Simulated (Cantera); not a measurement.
Input (Python, Cantera) and output of one run.

```python
import numpy as np
import cantera as ct

gas_names = """
    H HNO HNO2 HNO3 HO2 H2 H2O H2O2 N NH NH2 NH3 NH2OH NO NO2 NO3 N2 N2H2 N2H4 N2O O OH O2 O3 Ti TiO
    TiO2
""".split()
cond_names = """
    H2O(s) H2O(L) Ti(a) Ti(b) Ti(L) TiN(s) TiN(L) TiO(a) TiO(b) TiO(L) TiO2(ru) TiO2(L) Ti2O3(a)
    Ti2O3(b) Ti2O3(L) Ti3O5(a) Ti3O5(b) Ti3O5(L) Ti4O7(s) Ti4O7(L)
""".split()


def load(file, names, dense=False):
    # The tables refer to 1 bar. Condensed volumes are neglected.
    table = {s.name: s for s in ct.Species.list_from_file(file)}
    out = []
    for n in names:
        d = dict(table[n].input_data)
        d["thermo"] = dict(d["thermo"], **{"reference-pressure": 1e5})
        if dense:
            d["equation-of-state"] = {"model": "constant-volume", "density": "1e6 g/cm^3"}
        out.append(ct.Species.from_dict(d))
    return out


gas = ct.Solution(thermo="ideal-gas", species=load("nasa_gas.yaml", gas_names))
cond = {s.name: ct.Solution(thermo="fixed-stoichiometry", species=[s], name=s.name)
        for s in load("nasa_condensed.yaml", cond_names, dense=True)}
atoms = {
    'TiN': {'Ti': 1, 'N': 1},
    'H2O': {'H': 2, 'O': 1},
    'H2': {'H': 2},
}
top_T = {}  # K; cautious upper limits of use, not melting points


def equilibrate(T, P, feed):
    n = {}
    for name, mol in feed.items():
        for a, k in atoms[name].items():
            n[a] = n.get(a, 0.0) + k * mol
    gas.TPX = T, P, n
    mass = sum(n.values()) * gas.mean_molecular_weight
    gas.equilibrate("TP")
    valid = [c for c in cond.values() if c.min_temp <= T <= top_T.get(c.name, c.max_temp)]
    mix = ct.Mixture([(gas, mass / gas.mean_molecular_weight)] + [(c, 0.0) for c in valid])
    mix.T, mix.P = T, P
    mix.equilibrate("TP", solver="vcs", rtol=1e-11, max_steps=5000)
    return mix


results = []
feed = {'TiN': 1, 'H2O': 0.16, 'H2': 0.48}  # mol
for P in [1, 4.2, 18, 75, 320, 1300, 5600, 24000, 100000]:
    for T in [1123, 1198, 1273, 1348, 1423, 1498, 1573, 1648, 1723]:
        mix = equilibrate(T, P, feed)
        results.append((T, P, feed, dict(zip(mix.species_names, mix.species_moles))))

for T, P, feed, n in results:
    print(f"{T:7g} {P:10.4g}  " + (" + ".join(c for c in cond_names if n.get(c, 0) > 1e-12) or "gas only"))
```

Result:

```
   1123          1  TiN(s) + Ti2O3(b)
   1198          1  TiN(s) + Ti2O3(b)
   1273          1  TiN(s) + Ti2O3(b)
   1348          1  TiN(s) + Ti2O3(b)
   1423          1  TiN(s) + Ti2O3(b)
   1498          1  TiN(s) + Ti2O3(b)
   1573          1  TiN(s) + Ti2O3(b)
   1648          1  TiN(s) + TiO(b)
   1723          1  TiN(s) + TiO(b)
   1123        4.2  TiN(s) + Ti3O5(b)
   1198        4.2  TiN(s) + Ti2O3(b)
   1273        4.2  TiN(s) + Ti2O3(b)
   1348        4.2  TiN(s) + Ti2O3(b)
   1423        4.2  TiN(s) + Ti2O3(b)
   1498        4.2  TiN(s) + Ti2O3(b)
   1573        4.2  TiN(s) + Ti2O3(b)
   1648        4.2  TiN(s) + Ti2O3(b)
   1723        4.2  TiN(s) + TiO(b)
   1123         18  TiN(s) + Ti3O5(b)
   1198         18  TiN(s) + Ti2O3(b) + Ti3O5(b)
   1273         18  TiN(s) + Ti2O3(b)
   1348         18  TiN(s) + Ti2O3(b)
   1423         18  TiN(s) + Ti2O3(b)
   1498         18  TiN(s) + Ti2O3(b)
   1573         18  TiN(s) + Ti2O3(b)
   1648         18  TiN(s) + Ti2O3(b)
   1723         18  TiN(s) + Ti2O3(b)
   1123         75  TiN(s) + Ti3O5(b)
   1198         75  TiN(s) + Ti3O5(b)
   1273         75  TiN(s) + Ti2O3(b)
   1348         75  TiN(s) + Ti2O3(b)
   1423         75  TiN(s) + Ti2O3(b)
   1498         75  TiN(s) + Ti2O3(b)
   1573         75  TiN(s) + Ti2O3(b)
   1648         75  TiN(s) + Ti2O3(b)
   1723         75  TiN(s) + Ti2O3(b)
   1123        320  TiN(s) + Ti4O7(s)
   1198        320  TiN(s) + Ti3O5(b)
   1273        320  TiN(s) + Ti3O5(b)
   1348        320  TiN(s) + Ti2O3(b)
   1423        320  TiN(s) + Ti2O3(b)
   1498        320  TiN(s) + Ti2O3(b)
   1573        320  TiN(s) + Ti2O3(b)
   1648        320  TiN(s) + Ti2O3(b)
   1723        320  TiN(s) + Ti2O3(b)
   1123       1300  TiN(s) + Ti4O7(s)
   1198       1300  TiN(s) + Ti3O5(b)
   1273       1300  TiN(s) + Ti3O5(b)
   1348       1300  TiN(s) + Ti3O5(b)
   1423       1300  TiN(s) + Ti2O3(b)
   1498       1300  TiN(s) + Ti2O3(b)
   1573       1300  TiN(s) + Ti2O3(b)
   1648       1300  TiN(s) + Ti2O3(b)
   1723       1300  TiN(s) + Ti2O3(b)
   1123       5600  TiN(s) + Ti4O7(s)
   1198       5600  TiN(s) + Ti4O7(s)
   1273       5600  TiN(s) + Ti3O5(b)
   1348       5600  TiN(s) + Ti3O5(b)
   1423       5600  TiN(s) + Ti3O5(b)
   1498       5600  TiN(s) + Ti3O5(b)
   1573       5600  TiN(s) + Ti2O3(b)
   1648       5600  TiN(s) + Ti2O3(b)
   1723       5600  TiN(s) + Ti2O3(b)
   1123    2.4e+04  TiN(s) + Ti4O7(s)
   1198    2.4e+04  TiN(s) + Ti4O7(s)
   1273    2.4e+04  TiN(s) + Ti3O5(b)
   1348    2.4e+04  TiN(s) + Ti3O5(b)
   1423    2.4e+04  TiN(s) + Ti3O5(b)
   1498    2.4e+04  TiN(s) + Ti3O5(b)
   1573    2.4e+04  TiN(s) + Ti3O5(b)
   1648    2.4e+04  TiN(s) + Ti2O3(b)
   1723    2.4e+04  TiN(s) + Ti2O3(b)
   1123      1e+05  TiN(s) + Ti4O7(s)
   1198      1e+05  TiN(s) + Ti4O7(s)
   1273      1e+05  TiN(s) + Ti4O7(s)
   1348      1e+05  TiN(s) + Ti3O5(b)
   1423      1e+05  TiN(s) + Ti3O5(b)
   1498      1e+05  TiN(s) + Ti3O5(b)
   1573      1e+05  TiN(s) + Ti3O5(b)
   1648      1e+05  TiN(s) + Ti3O5(b)
   1723      1e+05  TiN(s) + Ti3O5(b)
```

Equilibrium computed with Cantera from the NASA thermochemical tables; the gas is ideal and each condensed phase is pure. Mutual solubility and eutectic melting of coexisting phases are not modelled. TiN, TiO: taken at fixed stoichiometry. Condensed phases not in the tables: Magnéli phases beyond Ti4O7, solid solutions among these carbides, nitrides and lower oxides.
